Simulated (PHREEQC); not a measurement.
PHREEQC input (Pitzer model, pitzer.dat):

```
SOLUTION 1
  temp 25
  units mol/kgw
  pH 7 charge
  C(4) 1.1
  K 2.2
  Cl 0.11
  Na 0.11
END
```

Output (species under 1e-08 mol/kgw left out):

```
Initial solution 1.

-----------------------------Solution composition------------------------------

	Elements           Molality       Moles

	C(4)              1.100e+00   1.100e+00
	Cl                1.100e-01   1.100e-01
	K                 2.200e+00   2.200e+00
	Na                1.100e-01   1.100e-01

----------------------------Description of solution----------------------------

                                       pH  =  11.911      Charge balance
                                       pe  =   4.000
    Specific Conductance (µS/cm,  25°C)  = 107485
                        Density (g/cm³)  =   1.11935
                               Volume (L)  =   1.03505
                        Activity of water  =   0.949
                 Ionic strength (mol/kgw)  =   3.403e+00
                       Mass of water (kg)  =   1.000e+00
                 Total alkalinity (eq/kg)  =   2.200e+00
                       Total CO2 (mol/kg)  =   1.100e+00
                       Temperature (°C)  =  25.00
                  Electrical balance (eq)  =  -3.784e-11
 Percent error, 100*(Cat-|An|)/(Cat+|An|)  =  -0.00
                               Iterations  =  16
                         Gamma iterations  =   4
                      Osmotic coefficient  =   0.82464
                         Density of water  =   0.99704
                                  Total H  = 1.110266e+02
                                  Total O  = 5.881330e+01

----------------------------Distribution of species----------------------------

                                                    MacInnes  MacInnes
                                MacInnes       Log       Log       Log    mole V
   Species          Molality    Activity  Molality  Activity     Gamma  cm³/mol

   OH-             7.079e-03   7.830e-03    -2.150    -2.106     0.044      1.31
   H2O             5.551e+01   9.490e-01     1.744    -0.023     0.000     18.07
C(4)          1.100e+00
   CO3-2           1.093e+00   1.315e-01     0.039    -0.881    -0.920      5.01
   HCO3-           7.079e-03   3.523e-03    -2.150    -2.453    -0.303     32.08
Cl            1.100e-01
   Cl-             1.100e-01   6.292e-02    -0.959    -1.201    -0.243     19.64
K             2.200e+00
   K+              2.200e+00   1.045e+00     0.342     0.019    -0.323     10.98
Na            1.100e-01
   Na+             1.100e-01   3.968e-02    -0.959    -1.401    -0.443      0.60

------------------------------Saturation indices-------------------------------

  Phase               SI** log IAP   log K(298 K,   1 atm)

  CO2(g)           -6.53     -8.00   -1.47  CO2
  H2O(g)           -1.53     -0.02    1.50  H2O
  Halite           -4.18     -2.60    1.58  NaCl
  Kalicinite       -2.83    -12.77   -9.94  KHCO3
  Nahcolite        -3.45    -14.19  -10.74  NaHCO3
  Natron           -3.09     -3.91   -0.82  Na2CO3:10H2O
  Sylvite          -2.08     -1.18    0.90  KCl
  Trona            -6.54    -17.92  -11.38  Na3H(CO3)2:2H2O

**For a gas, SI = log10(fugacity). Fugacity = pressure * phi / 1 atm.
  For ideal gases, phi = 1.
```

Precipitation was switched off in this run. In brines, pH and single-ion activities rest on the MacInnes convention. Rows of some solids may be left out of the saturation table. The pe isn't typed and stays at its default of 4, so the indices of metals, sulfur and redox gases mean little.
